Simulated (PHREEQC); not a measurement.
PHREEQC input (ion-association model, wateq4f.dat):

```
SOLUTION 1
  temp 20
  units mol/kgw
  pH 7 charge
  B 0.182
  F 0.728
  Cu(2) 0.091
  S(6) 0.14
END
```

Output (species under 1e-08 mol/kgw left out):

```
Initial solution 1.

-----------------------------Solution composition------------------------------

	Elements           Molality       Moles

	B                 1.820e-01   1.820e-01
	Cu(2)             9.100e-02   9.100e-02
	F                 7.280e-01   7.280e-01
	S(6)              1.400e-01   1.400e-01

----------------------------Description of solution----------------------------

                                       pH  =   0.857      Charge balance
                                       pe  =   4.000
                        Activity of water  =   0.990
                 Ionic strength (mol/kgw)  =   4.216e-01
                       Mass of water (kg)  =   1.000e+00
                 Total alkalinity (eq/kg)  =  -8.260e-01
                       Temperature (°C)  =  20.00
                  Electrical balance (eq)  =   5.519e-13
 Percent error, 100*(Cat-|An|)/(Cat+|An|)  =   0.00
                               Iterations  =  13
                                  Total H  = 1.113194e+02
                                  Total O  = 5.607970e+01

----------------------------Distribution of species----------------------------

                                               Log       Log       Log    mole V
   Species          Molality    Activity  Molality  Activity     Gamma  cm³/mol

   H+              1.801e-01   1.389e-01    -0.745    -0.857    -0.113      0.00
   H2O             5.551e+01   9.900e-01     1.744    -0.004     0.000     18.05
B             1.820e-01
   BF4-            1.751e-01   1.069e-01    -0.757    -0.971    -0.214     (0)
   BF3OH-          3.527e-03   2.153e-03    -2.453    -2.667    -0.214     (0)
   H3BO3           3.156e-03   3.477e-03    -2.501    -2.459     0.042     (0)
   BF2(OH)2-       2.421e-04   1.478e-04    -3.616    -3.830    -0.214     (0)
   BF(OH)3-        1.855e-07   1.132e-07    -6.732    -6.946    -0.214     (0)
Cu(2)         9.100e-02
   Cu+2            7.235e-02   1.916e-02    -1.141    -1.718    -0.577     (0)
   CuSO4           1.861e-02   2.051e-02    -1.730    -1.688     0.042     (0)
   CuF+            3.919e-05   2.871e-05    -4.407    -4.542    -0.135     (0)
F             7.280e-01
   BF4-            1.751e-01   1.069e-01    -0.757    -0.971    -0.214     (0)
   HF              1.492e-02   1.644e-02    -1.826    -1.784     0.042     (0)
   BF3OH-          3.527e-03   2.153e-03    -2.453    -2.667    -0.214     (0)
   H2F2            7.637e-04   8.416e-04    -3.117    -3.075     0.042     (0)
   BF2(OH)2-       2.421e-04   1.478e-04    -3.616    -3.830    -0.214     (0)
   F-              1.330e-04   8.625e-05    -3.876    -4.064    -0.188     (0)
   CuF+            3.919e-05   2.871e-05    -4.407    -4.542    -0.135     (0)
   HF2-            8.047e-06   5.217e-06    -5.094    -5.283    -0.188     (0)
   BF(OH)3-        1.855e-07   1.132e-07    -6.732    -6.946    -0.214     (0)
S(6)          1.400e-01
   HSO4-           9.696e-02   6.589e-02    -1.013    -1.181    -0.168     (0)
   SO4-2           2.443e-02   5.428e-03    -1.612    -2.265    -0.653     (0)
   CuSO4           1.861e-02   2.051e-02    -1.730    -1.688     0.042     (0)

------------------------------Saturation indices-------------------------------

  Phase               SI** log IAP   log K(293 K,   1 atm)

  Antlerite       -12.30     -4.01    8.29  Cu3(OH)4SO4
  Brochantite     -19.36     -4.02   15.34  Cu4(OH)6SO4
  Chalcanthite     -1.35     -4.00   -2.66  CuSO4:5H2O
  Cu(OH)2          -8.84     -0.01    8.83  Cu(OH)2
  CuF2             -9.39     -9.85   -0.45  CuF2
  CuF2:2H2O        -5.35     -9.85   -4.50  CuF2:2H2O
  CuOCuSO4        -15.97     -3.99   11.97  CuO:CuSO4
  CuSO4            -7.22     -3.98    3.24  CuSO4
  H2(g)            -9.71    -12.84   -3.13  H2
  H2O(g)           -1.65     -0.00    1.64  H2O
  Langite         -21.31     -4.02   17.29  Cu4(OH)6SO4:H2O
  O2(g)           -65.49    -68.35   -2.85  O2
  Tenorite         -7.82     -0.01    7.81  CuO

**For a gas, SI = log10(fugacity). Fugacity = pressure * phi / 1 atm.
  For ideal gases, phi = 1.
```

Precipitation was switched off in this run. Real BF4- forms and hydrolyses slowly; the run takes it at equilibrium. Rows of some solids may be left out of the saturation table. The pe isn't typed and stays at its default of 4, so the indices of metals, sulfur and redox gases mean little.
